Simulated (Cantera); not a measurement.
What does this Cantera script print?

```python
import numpy as np
import cantera as ct

gas = ct.Solution("gri30.yaml")
gas.TPX = 1675, 1000000, {'C2H4': 1, 'O2': 4, 'N2': 10.8}
reactor = ct.IdealGasReactor(gas, energy="on", clone=False)
net = ct.ReactorNet([reactor])
net.rtol, net.atol = 1e-08, 1e-16
show = ['C2H4', 'O2', 'C2H', 'NO', 'CO2', 'C2H2']
times = np.geomspace(1e-06, 0.2, 14)

steps = ct.SolutionArray(gas, extra=["t"])
rows = []
print(f"{'t/s':>10s}{'T/K':>9s}{'P/Pa':>11s}" + "".join(f"{s:>11s}" for s in show))
for t in times:
    while net.time < t:
        t_next = net.step()
        steps.append(gas.state, t=t_next)
    rows.append([np.interp(t, steps.t, y) for y in (steps.T, steps.P, *steps(*show).X.T)])
    print(f"{t:10.3e}{rows[-1][0]:9.1f}{rows[-1][1]:11.4g}" + "".join(f"{x:11.3e}" for x in rows[-1][2:]))
rate = np.gradient(steps.T, steps.t)
print("integrator steps:", len(steps.t))
if steps.T.max() > steps.T[0] + 200:
    print(f"time of steepest temperature rise: {steps.t[rate.argmax()]:.4e} s")
gas.TPX = 1675, 1000000, {'C2H4': 1, 'O2': 4, 'N2': 10.8}
gas.equilibrate("UV")
print(f"equilibrium (UV): T = {gas.T:.1f} K  " + "  ".join(f"{s} {gas[s].X[0]:.3e}" for s in show))
```

Output:

```
       t/s      T/K       P/Pa       C2H4         O2        C2H         NO        CO2       C2H2
 1.000e-06   1675.2      1e+06  6.312e-02  2.530e-01  1.518e-10  1.920e-12  1.052e-07  3.247e-05
 2.557e-06   3098.8   1.98e+06  7.177e-19  7.860e-02  8.640e-15  4.906e-04  5.449e-02  4.790e-14
 6.539e-06   3300.6  2.079e+06  4.845e-21  7.081e-02  7.909e-17  8.412e-03  6.869e-02  3.535e-16
 1.672e-05   3285.2  2.067e+06  4.931e-21  6.532e-02  7.269e-17  2.138e-02  6.896e-02  3.451e-16
 4.276e-05   3274.4  2.058e+06  4.997e-21  6.158e-02  6.846e-17  3.025e-02  6.912e-02  3.394e-16
 1.094e-04   3273.0  2.057e+06  5.006e-21  6.110e-02  6.794e-17  3.139e-02  6.914e-02  3.387e-16
 2.797e-04   3273.0  2.057e+06  5.006e-21  6.110e-02  6.793e-17  3.139e-02  6.914e-02  3.387e-16
 7.152e-04   3273.0  2.057e+06  5.006e-21  6.110e-02  6.793e-17  3.139e-02  6.914e-02  3.387e-16
 1.829e-03   3273.0  2.057e+06  5.006e-21  6.110e-02  6.793e-17  3.139e-02  6.914e-02  3.387e-16
 4.677e-03   3273.0  2.057e+06  5.006e-21  6.110e-02  6.793e-17  3.139e-02  6.914e-02  3.387e-16
 1.196e-02   3273.0  2.057e+06  5.006e-21  6.110e-02  6.793e-17  3.139e-02  6.914e-02  3.387e-16
 3.058e-02   3273.0  2.057e+06  5.006e-21  6.110e-02  6.793e-17  3.139e-02  6.914e-02  3.387e-16
 7.821e-02   3273.0  2.057e+06  5.006e-21  6.110e-02  6.793e-17  3.139e-02  6.914e-02  3.387e-16
 2.000e-01   3273.0  2.057e+06  5.006e-21  6.110e-02  6.793e-17  3.139e-02  6.914e-02  3.387e-16
integrator steps: 1577
time of steepest temperature rise: 2.0523e-06 s
equilibrium (UV): T = 3273.0 K  C2H4 5.737e-21  O2 6.110e-02  C2H 7.079e-17  NO 3.139e-02  CO2 6.914e-02  C2H2 3.557e-16
```

Computed with Cantera and GRI-Mech 3.0 (53 species, 325 reactions). GRI-Mech 3.0 was tuned for natural gas; its chemistry of ethylene as a main component is partial and can be far from experiment. Above 3000 K some thermodynamic fits are extrapolated.
